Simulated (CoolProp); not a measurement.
The fluid at 375.32 K and 22.5 MPa is throttled through a valve to 3.52 MPa with no heat exchange. The same conditions are run with several fluids, on thermodynamics alone (safety and materials aside).

The numbers come from the reference Helmholtz-energy equation of state of each fluid (propyne: Polt 1992; isopentane: Lemmon 2006; R1224YDZ: Akasaka 2023; c-C4F8 (RC318): Platzer 1990; the fluoroketone C6F12O (FK-5-1-12): McLinden 2015) in CoolProp. The equations of Platzer and Polt are older, rougher fits.

Task: Rank propyne, isopentane, R1224YDZ, c-C4F8 (RC318), the fluoroketone C6F12O (FK-5-1-12) by temperature change (K), highest first.

Result: isopentane (+3.8), the fluoroketone C6F12O (FK-5-1-12) (+3.1), R1224YDZ (+1.0), c-C4F8 (RC318) (-2.7), propyne (-5.0)

| fluid | final density (kg/m³) |
|---|---|
| propyne | 472 |
| isopentane | 530 |
| R1224YDZ | 1130 |
| c-C4F8 (RC318) | 1150 |
| the fluoroketone C6F12O (FK-5-1-12) | 1360 |
